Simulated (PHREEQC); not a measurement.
# Reverse-osmosis permeate

Model water analysis in mg/L, 25 °C, pH 5.9, pe 1.1: Na 1.72; K 0.0165; Ca 4.23; Mg 0.262; Cl 3.87; S(6) as SO4 0.998; Alkalinity as HCO3 10.9; Fe(2) 0.0104; Ba 0.0336; Si as SiO2 0.26; Br 0.00336; Mn(2) 0.00621.

Na is adjusted to close the charge balance.
Valence states are taken as typed.

Model: ion-association model, phreeqc.dat, run in PHREEQC.

Each row changes one thing in this solution. This is a speciation only: nothing precipitates in the calculation.

| case | CO2 (mol/kgw) | HCO3- (mol/kgw) | CaHCO3+ (mol/kgw) | MgHCO3+ (mol/kgw) | CO3-2 (mol/kgw) | NaHCO3 (mol/kgw) | SI of Quartz (SiO2) | SI of Barite (BaSO4) |
|---|---|---|---|---|---|---|---|---|
| as made | 0.000497 | 0.000180 | 2.19e-7 | 2.05e-8 | 7.18e-9 | 7.17e-9 | -1.38 | -1.84 |
| Alkalinity from 10.9 to 21.8 mg/L | 0.000985 | 0.000358 | 4.29e-7 | 4.02e-8 | 1.45e-8 | 4.82e-8 | -1.38 | -1.86 |
| pH from 5.9 to 5.5 at the same alkalinity | 0.00126 | 0.000182 | 2.22e-7 | 2.08e-8 | 2.89e-9 | 7.25e-9 | -1.38 | -1.84 |
| temperature from 25 to 20 °C at the same typed pH | 0.000532 | 0.000180 | 2.02e-7 | 2.02e-8 | 6.45e-9 | 7.39e-9 | -1.31 | -1.79 |
| pH from 5.9 to 6.2 at the same alkalinity | 0.000248 | 0.000179 | 2.18e-7 | 2.05e-8 | 1.43e-8 | 7.15e-9 | -1.38 | -1.84 |

Species that the database lacks are ignored.
